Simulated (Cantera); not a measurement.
Predominance diagram of Ca at 1825 K against the partial pressures of O2 and Cl2 (log10, bar). Cantera with NASA thermochemical tables; ideal gases at 1 bar, condensed phases pure. Candidates: Ca(l), CaCl2(l), CaO(s). Only these pure phases compete in this equilibrium. Not in the tables: oxide halides.

**Question.** Which phase is stable at these pairs, and which metal-bearing vapour leads over it? (-1.6, -6.8); (-8, -6); (-1.6, -2.2); (1, -2.2); (1, -8.2); (-8, 0); (-2.9, -5.2)

**Answer.** 
```csv
log p(O2),log p(Cl2),phase,chief vapour,log p (bar)
-1.6,-6.8,CaO(s),CaCl2,-4.2
-8,-6,CaCl2(l),CaCl2,-1.2
-1.6,-2.2,CaCl2(l),CaCl2,-1.2
1,-2.2,CaCl2(l),CaCl2,-1.2
1,-8.2,CaO(s),CaCl2,-6.9
-8,0,CaCl2(l),CaCl2,-1.2
-2.9,-5.2,CaO(s),CaCl2,-2.0
```
